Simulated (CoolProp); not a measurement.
A single-stage vapour-compression cycle with the fluid: evaporating at 227.15 K (dew point), condensing at 296.15 K (bubble point), superheat 8 K, subcooling 0 K, compressor efficiency 0.9, no pressure losses. The same conditions are run with several fluids, on thermodynamics alone (safety and materials aside).

Model: reference Helmholtz-energy equation of state of each fluid (R407C: Lemmon 2003; R1123: Akasaka 2020; sulfur dioxide: Gao 2016; CH2F2 (R32): Tillner-Roth 1997; R143a: Lemmon and Jacobsen 2000; hydrogen chloride: Thol 2018), in CoolProp. Blends and air are pseudo-pure fits.

| fluid | cooling COP | pressure ratio | discharge temperature (K) | refrigerating effect (kJ/kg) | volumetric capacity (kJ/m³) |
|---|---|---|---|---|---|
| R407C | 1.88 | 18.0 | 351.1 | 156 | 443 |
| R1123 | ___ | 9.65 | 332.5 | ___ | 1120 |
| sulfur dioxide | 2.16 | 24.5 | 472.2 | 330 | 163 |
| CH2F2 (R32) | 2.09 | 11.9 | 395.2 | 265 | 986 |
| R143a | 2.00 | 11.1 | 325.5 | 132 | 638 |
| hydrogen chloride | ___ | ___ | 431.4 | ___ | 3370 |

What belongs in the gaps?


- R1123, cooling COP: 1.90
- R1123, refrigerating effect (kJ/kg): 120
- hydrogen chloride, cooling COP: 1.85
- hydrogen chloride, pressure ratio: 7.37
- hydrogen chloride, refrigerating effect (kJ/kg): 269
